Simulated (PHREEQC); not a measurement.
PHREEQC input (ion-association model, wateq4f.dat):

```
SOLUTION 1
  temp 25
  units mol/kgw
  pH 7 charge
  F 0.0634
  K 0.0014
END
```

Output (species under 1e-10 mol/kgw left out):

```
Initial solution 1.

-----------------------------Solution composition------------------------------

	Elements           Molality       Moles

	F                 6.340e-02   6.340e-02
	K                 1.400e-03   1.400e-03

----------------------------Description of solution----------------------------

                                       pH  =   2.273      Charge balance
                                       pe  =   4.000
                        Activity of water  =   0.999
                 Ionic strength (mol/kgw)  =   7.180e-03
                       Mass of water (kg)  =   1.000e+00
                 Total alkalinity (eq/kg)  =  -6.200e-02
                       Temperature (°C)  =  25.00
                  Electrical balance (eq)  =  -1.785e-12
 Percent error, 100*(Cat-|An|)/(Cat+|An|)  =  -0.00
                               Iterations  =   8
                                  Total H  = 1.110744e+02
                                  Total O  = 5.550622e+01

----------------------------Distribution of species----------------------------

                                               Log       Log       Log    mole V
   Species          Molality    Activity  Molality  Activity     Gamma  cm³/mol

   H+              5.780e-03   5.338e-03    -2.238    -2.273    -0.035      0.00
   H2O             5.551e+01   9.989e-01     1.744    -0.000     0.000     18.07
F             6.340e-02
   HF              4.472e-02   4.480e-02    -1.349    -1.349     0.001     (0)
   F-              6.127e-03   5.596e-03    -2.213    -2.252    -0.039     (0)
   H2F2            5.221e-03   5.230e-03    -2.282    -2.282     0.001     (0)
   HF2-            1.053e-03   9.619e-04    -2.978    -3.017    -0.039     (0)
K             1.400e-03
   K+              1.400e-03   1.279e-03    -2.854    -2.893    -0.039     (0)

------------------------------Saturation indices-------------------------------

  Phase               SI** log IAP   log K(298 K,   1 atm)

  H2(g)           -12.55    -15.70   -3.15  H2
  H2O(g)           -1.51     -0.00    1.51  H2O
  O2(g)           -58.10    -60.99   -2.89  O2

**For a gas, SI = log10(fugacity). Fugacity = pressure * phi / 1 atm.
  For ideal gases, phi = 1.
```

No solid was allowed to form. Complexes and solids missing from the database can't appear. wateq4f.dat counts part of the HF as a dimer, H2F2, which phreeqc.dat doesn't know; its constant is uncertain. Rows of some solids may be left out of the saturation table. The pe isn't typed and stays at its default of 4, so the indices of metals, sulfur and redox gases mean little.
